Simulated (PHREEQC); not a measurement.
Dissolve 0.054 mol NaH2PO4, 0.019 mol NaOH and 0.00015 mol NiSO4 per kg of water at 25 °C. Closed to the air; pH follows from the charge balance.

Computed with PHREEQC (ion-association model, wateq4f.dat).

### Question
Give the saturation index SI = log(IAP/K) of Ni3(PO4)2 (Ni3(PO4)2), Mirabilite (Na2SO4:10H2O), Ni(OH)2 (Ni(OH)2), before anything precipitates. Which could form?

### Answer
Ni3(PO4)2 +2.79; Mirabilite -5.68; Ni(OH)2 -1.83. Supersaturated: Ni3(PO4)2. (pH 6.61.)

H3PO4, which wateq4f.dat lacks, is added to it with the constant of phreeqc.dat. The database has no phosphate complexes of Ni.
